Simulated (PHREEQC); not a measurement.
Part of a PHREEQC output (ion-association model, wateq4f.dat) (species under 1e-09 mol/kgw left out):

```
Initial solution 1.

-----------------------------Solution composition------------------------------

	Elements           Molality       Moles

	Cl                1.908e-01   1.908e-01
	Li                8.000e-04   8.000e-04
	Mg                5.700e-05   5.700e-05
	S(6)              5.700e-05   5.700e-05

----------------------------Description of solution----------------------------

                                       pH  =   0.818      Charge balance
                                       pe  =   4.000
                        Activity of water  =   0.994
                 Ionic strength (mol/kgw)  =   1.909e-01
                       Mass of water (kg)  =   1.000e+00
                 Total alkalinity (eq/kg)  =  -1.900e-01
                       Temperature (°C)  =  20.00
                  Electrical balance (eq)  =   1.348e-17
 Percent error, 100*(Cat-|An|)/(Cat+|An|)  =   0.00
                               Iterations  =   9
                                  Total H  = 1.112024e+02
                                  Total O  = 5.550644e+01

----------------------------Distribution of species----------------------------

                                               Log       Log       Log    mole V
   Species          Molality    Activity  Molality  Activity     Gamma  cm³/mol

   H+              1.900e-01   1.521e-01    -0.721    -0.818    -0.097      0.00
   H2O             5.551e+01   9.935e-01     1.744    -0.003     0.000     18.05
Cl            1.908e-01
   Cl-             1.908e-01   1.368e-01    -0.719    -0.864    -0.144     (0)
Li            8.000e-04
   Li+             8.000e-04   6.084e-04    -3.097    -3.216    -0.119     (0)
   LiSO4-          9.495e-09   7.058e-09    -8.023    -8.151    -0.129     (0)
Mg            5.700e-05
   Mg+2            5.699e-05   1.993e-05    -4.244    -4.701    -0.456     (0)
   MgSO4           1.042e-08   1.089e-08    -7.982    -7.963     0.019     (0)
S(6)          5.700e-05
   HSO4-           4.812e-05   3.531e-05    -4.318    -4.452    -0.134     (0)
   SO4-2           8.857e-06   2.658e-06    -5.053    -5.576    -0.523     (0)
   MgSO4           1.042e-08   1.089e-08    -7.982    -7.963     0.019     (0)
   LiSO4-          9.495e-09   7.058e-09    -8.023    -8.151    -0.129     (0)

------------------------------Saturation indices-------------------------------

  Phase               SI** log IAP   log K(293 K,   1 atm)

  Brucite         -20.25     -3.07   17.18  Mg(OH)2
  Epsomite         -8.12    -10.30   -2.18  MgSO4:7H2O
  H2(g)            -9.64    -12.76   -3.13  H2
  H2O(g)           -1.64     -0.00    1.64  H2O
  O2(g)           -65.64    -68.50   -2.85  O2

**For a gas, SI = log10(fugacity). Fugacity = pressure * phi / 1 atm.
  For ideal gases, phi = 1.
```

**Question.** What share of the S does its main species hold, and what mean charge does dissolved S carry?

**Answer.** HSO4- holds 84 % of the S; over all its species the charge per S is -1.16.

No solid was allowed to form. Rows of some solids may be left out of the saturation table. The pe isn't typed and stays at its default of 4, so the indices of metals, sulfur and redox gases mean little.
